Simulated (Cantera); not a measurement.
Mixture: CH₄ : H₂ : O₂ : N₂ : H₂O = 1 : 0.05 : 2.63 : 11.6 : 0.94 (molar parts), at 34.5 atm, adiabatic and at constant volume. Ignition delay is the time to a rise of 400 K.

Computed with Cantera and GRI-Mech 3.0 (53 species, 325 reactions). The pressure lies above the range GRI-Mech 3.0 was tuned for (to about 10 atm).

At T0 = 1275 K, what is the delay, and which 8 reactions control it most (d ln τ / d ln k, from doubling and halving each rate constant)?

The delay is 0.322 ms.
```csv
reaction,d ln τ / d ln k,faster rate
CH3 + HO2 <=> CH3O + OH,-0.67,shortens it
2 CH3 (+M) <=> C2H6 (+M),0.54,lengthens it
2 HO2 <=> H2O2 + O2,0.28,lengthens it
CH3 + O2 <=> CH3O + O,-0.21,shortens it
H + O2 <=> O + OH,-0.20,shortens it
CH2O + O2 <=> HCO + HO2,-0.18,shortens it
CH4 + OH <=> CH3 + H2O,0.15,lengthens it
CH3 + H2O2 <=> CH4 + HO2,-0.12,shortens it
```
